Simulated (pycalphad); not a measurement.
Source of the numbers: pycalphad with the COST 507 light-alloy database (1999); pressure 1 atm. The database dates from 1999; later assessments differ in places, in temperatures and in the compounds included.

## Al-2.557Si-0.954C (wt.%): equilibrium cooling sequence

```csv
T (K),phases above,phases below
1106.2,AL4C3 + liquid,AL4C3 + AL8SIC7 + liquid
1078.2,AL4C3 + AL8SIC7 + liquid,AL8SIC7 + liquid
919.6,AL8SIC7 + liquid,AL8SIC7 + fcc + liquid
877.7,AL8SIC7 + fcc + liquid,AL4SIC4 + fcc + liquid
850.1,AL4SIC4 + fcc + liquid,AL4SIC4 + diamond (Si) + fcc
698 ± 1,AL4SIC4 + diamond (Si) + fcc,AL8SIC7 + diamond (Si) + fcc
```

Changes were sought between steps of 25 K, so a narrower field can be missed. At the top of the range, 1850 K, the alloy is not yet fully liquid: it holds liquid + AL4C3.

Database names, with the compositions (at.%) that they take in these runs: AL4C3: Al 57 C 43; AL8SIC7: Al 50 C 44 Si 6; AL4SIC4: Al 44 C 44 Si 11.
